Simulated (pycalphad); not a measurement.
Source of the numbers: pycalphad with the COST 507 light-alloy database (1999); pressure 1 atm. The data set is of 1999 and partly superseded. Phase fractions are per mole of atoms.

### Question
Give the equilibrium state of Mg-6.8Al-8.632Si (wt.%) at 475 K.

### Answer
hcp, fraction 0.666, with 3.1 Al, <0.01 Si wt.%; MG2SI, fraction 0.228, with no Al, 36.6 Si wt.%; ALMG_GAMMA, fraction 0.106, with 43.9 Al, no Si wt.%.

### Question
Give the equilibrium state of Mg-6.8Al-8.632Si (wt.%) at 750 K.

### Answer
hcp, fraction 0.772, with 8.9 Al, <0.01 Si wt.%; MG2SI, fraction 0.228, with no Al, 36.6 Si wt.%.

Database names, with the compositions (at.%) that they take in these runs: MG2SI: Mg 67 Si 33; ALMG_GAMMA: Mg 59 Al 41. An entry "none" or "no" means that the model of the phase leaves that element out.
